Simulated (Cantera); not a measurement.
An isothermal, constant-pressure homogeneous reactor starts with CH4 : H2O = 1 : 1.8 (molar parts), at 2048 K and 9750 Torr. Integrator tolerance rtol = 1e-08.

Cantera simulation using GRI-Mech 3.0 (53 species, 325 reactions); the numbers are that mechanism's predictions, not measurements. The pressure lies above the range GRI-Mech 3.0 was tuned for (to about 10 atm).

Task: What does this change do: H2O 1.8 to 0.99 parts?

Result: 
| quantity | before | after |
|---|---|---|
| x(CH4) at 5.00 s | 1.77e-6 (gas-phase equilibrium 1.96e-6) | 0.00195 (gas-phase equilibrium 0.00197) |
| x(H2O) at 5.00 s | 0.156 (gas-phase equilibrium 0.156) | 0.000300 (gas-phase equilibrium 0.000321) |
| x(CO) at 5.00 s | 0.198 (gas-phase equilibrium 0.198) | 0.249 (gas-phase equilibrium 0.249) |
| x(CH2CO) at 5.00 s | 2.58e-10 (gas-phase equilibrium 2.86e-10) | 3.04e-7 (gas-phase equilibrium 3.06e-7) |
| x(H2O2) at 5.00 s | 3.46e-11 (gas-phase equilibrium 3.46e-11) | <1e-12 (gas-phase equilibrium <1e-12) |

Task: What does this change do: temperature 2048 to 1325 K?

Result: 
```
quantity                                               before                                    after
------------------  -----------------------------------------  ---------------------------------------
x(CH4) at 5.00 s      1.77e-6 (gas-phase equilibrium 1.96e-6)    0.265 (gas-phase equilibrium 0.00264)
x(H2O) at 5.00 s          0.156 (gas-phase equilibrium 0.156)      0.602 (gas-phase equilibrium 0.148)
x(CO) at 5.00 s           0.198 (gas-phase equilibrium 0.198)    0.00247 (gas-phase equilibrium 0.184)
x(CH2CO) at 5.00 s  2.58e-10 (gas-phase equilibrium 2.86e-10)  6.26e-6 (gas-phase equilibrium 2.91e-9)
x(H2O2) at 5.00 s   3.46e-11 (gas-phase equilibrium 3.46e-11)    <1e-12 (gas-phase equilibrium <1e-12)
```
